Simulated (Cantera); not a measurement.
A Cantera script and its output.

```python
import numpy as np
import cantera as ct

gas = ct.Solution("gri30.yaml")
gas.TPX = 1275, 250000, {'C2H4': 0.011, 'O2': 0.022, 'N2': 1, 'H2': 0.0011}
reactor = ct.IdealGasConstPressureReactor(gas, energy="off", clone=False)
net = ct.ReactorNet([reactor])
net.rtol, net.atol = 1e-08, 1e-18
show = ['C2H4', 'O2', 'HCO', 'C2H6', 'CO2']
times = np.geomspace(2e-05, 3, 12)

steps = ct.SolutionArray(gas, extra=["t"])
rows = []
print(f"{'t/s':>10s}{'T/K':>9s}{'P/Pa':>11s}" + "".join(f"{s:>11s}" for s in show))
for t in times:
    while net.time < t:
        t_next = net.step()
        steps.append(gas.state, t=t_next)
    rows.append([np.interp(t, steps.t, y) for y in (steps.T, steps.P, *steps(*show).X.T)])
    print(f"{t:10.3e}{rows[-1][0]:9.1f}{rows[-1][1]:11.4g}" + "".join(f"{x:11.3e}" for x in rows[-1][2:]))
rate = np.gradient(steps.T, steps.t)
print("integrator steps:", len(steps.t))
if steps.T.max() > steps.T[0] + 200:
    print(f"time of steepest temperature rise: {steps.t[rate.argmax()]:.4e} s")
gas.TPX = 1275, 250000, {'C2H4': 0.011, 'O2': 0.022, 'N2': 1, 'H2': 0.0011}
gas.equilibrate("TP")
print(f"equilibrium (TP): T = {gas.T:.1f} K  " + "  ".join(f"{s} {gas[s].X[0]:.3e}" for s in show))
```

Result:

```
       t/s      T/K       P/Pa       C2H4         O2        HCO       C2H6        CO2
 2.000e-05   1275.0    2.5e+05  1.064e-02  2.127e-02  1.293e-11  3.916e-13  7.806e-15
 5.910e-05   1275.0    2.5e+05  1.064e-02  2.127e-02  4.352e-10  2.297e-11  1.086e-12
 1.746e-04   1275.0    2.5e+05  8.409e-03  1.895e-02  6.010e-06  5.142e-05  7.947e-05
 5.160e-04   1275.0    2.5e+05  2.551e-03  9.891e-03  6.898e-07  1.136e-04  8.786e-04
 1.525e-03   1275.0    2.5e+05  8.263e-04  5.720e-03  1.443e-07  6.531e-05  1.628e-03
 4.506e-03   1275.0    2.5e+05  1.593e-04  2.759e-03  2.646e-08  2.204e-05  2.548e-03
 1.332e-02   1275.0    2.5e+05  3.588e-05  9.691e-04  4.233e-09  6.487e-06  3.557e-03
 3.935e-02   1275.0    2.5e+05  1.731e-05  2.942e-04  7.606e-10  2.235e-06  4.291e-03
 1.163e-01   1275.0    2.5e+05  9.149e-06  9.230e-05  2.051e-10  7.470e-07  4.776e-03
 3.436e-01   1275.0    2.5e+05  4.989e-06  2.891e-05  6.632e-11  2.201e-07  5.153e-03
 1.015e+00   1275.0    2.5e+05  3.366e-06  8.667e-06  2.316e-11  5.573e-08  5.480e-03
 3.000e+00   1275.0    2.5e+05  2.949e-06  2.153e-06  9.887e-12  1.508e-08  5.805e-03
integrator steps: 2161
equilibrium (TP): T = 1275.0 K  C2H4 3.117e-17  O2 1.837e-15  HCO 6.555e-12  C2H6 5.060e-20  CO2 8.906e-03
```

Model: GRI-Mech 3.0 (53 species, 325 reactions), integrated in Cantera. GRI-Mech 3.0 was tuned for natural gas; its chemistry of ethylene as a main component is partial and can be far from experiment. The temperature is held fixed by assumption; the heat of reaction is taken as removed at once.
